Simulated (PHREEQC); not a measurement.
PHREEQC input (ion-association model, phreeqc.dat):

```
SOLUTION 1
  temp 25
  units mmol/kgw
  pH 7 charge
END
USE solution 1
INCREMENTAL_REACTIONS true
KINETICS 1
  Quartz
    -formula SiO2
    -m0 1.3
    -parms 3 1
  -steps 3.125e+07 3.125e+07 3.125e+07 3.125e+07 3.12e+07 3.13e+07 3.13e+07 3.12e+07 3.12e+07 3.13e+07 3.13e+07 3.12e+07 3.12e+07 3.13e+07 3.13e+07 3.12e+07
  -cvode true
EQUILIBRIUM_PHASES 1
  O2(g) -0.68 10
SELECTED_OUTPUT 1
  -reset false
  -pH true
  -pe true
  -ionic_strength true
  -water true
  -kinetic_reactants Quartz
  -totals Si
  -molalities H+ H4SiO4 OH- O2 H3SiO4- H2SiO4-2
  -saturation_indices Quartz SiO2(a)
PRINT
  -reset false
END
```

Selected output (columns that matter, 16 of 16 rows; time (s) added in front):

```
time (s)	pH	mu	Si	m_H+	m_H4SiO4	m_OH-	si_Quartz	si_SiO2(a)	dk_Quartz
3.125e+07	6.9898	1.0242e-07	2.446e-06	1.0242e-07	2.4425e-06	9.8899e-08	-1.6317	-2.9004	-2.446e-06
6.25e+07	6.9826	1.0412e-07	4.8349e-06	1.0412e-07	4.8281e-06	9.7281e-08	-1.3358	-2.6044	-2.3889e-06
9.375e+07	6.9758	1.0576e-07	7.168e-06	1.0576e-07	7.158e-06	9.5774e-08	-1.1648	-2.4334	-2.3331e-06
1.25e+08	6.9694	1.0734e-07	9.4465e-06	1.0734e-07	9.4336e-06	9.4369e-08	-1.0449	-2.3135	-2.2785e-06
1.562e+08	6.9633	1.0885e-07	1.1668e-05	1.0885e-07	1.1653e-05	9.3056e-08	-0.9532	-2.2218	-2.2218e-06
1.875e+08	6.9575	1.1032e-07	1.3845e-05	1.1032e-07	1.3827e-05	9.1821e-08	-0.8789	-2.1475	-2.1768e-06
2.188e+08	6.952	1.1173e-07	1.5971e-05	1.1173e-07	1.595e-05	9.0662e-08	-0.8168	-2.0855	-2.1258e-06
2.5e+08	6.9468	1.1308e-07	1.804e-05	1.1309e-07	1.8017e-05	8.9574e-08	-0.7639	-2.0325	-2.0695e-06
2.812e+08	6.9418	1.1439e-07	2.0062e-05	1.1439e-07	2.0036e-05	8.8549e-08	-0.7178	-1.9864	-2.0212e-06
3.125e+08	6.937	1.1566e-07	2.2042e-05	1.1566e-07	2.2014e-05	8.7578e-08	-0.6769	-1.9455	-1.9803e-06
3.438e+08	6.9324	1.1689e-07	2.3976e-05	1.1689e-07	2.3946e-05	8.666e-08	-0.6404	-1.909	-1.934e-06
3.75e+08	6.928	1.1807e-07	2.5859e-05	1.1807e-07	2.5826e-05	8.5793e-08	-0.6075	-1.8761	-1.8827e-06
4.062e+08	6.9238	1.1921e-07	2.7698e-05	1.1921e-07	2.7663e-05	8.4971e-08	-0.5777	-1.8463	-1.8388e-06
4.375e+08	6.9198	1.2032e-07	2.9499e-05	1.2032e-07	2.9463e-05	8.4188e-08	-0.5503	-1.8189	-1.8016e-06
4.688e+08	6.916	1.214e-07	3.1258e-05	1.214e-07	3.122e-05	8.3444e-08	-0.5251	-1.7938	-1.7594e-06
5e+08	6.9123	1.2243e-07	3.2971e-05	1.2243e-07	3.2932e-05	8.2739e-08	-0.502	-1.7706	-1.7128e-06
```
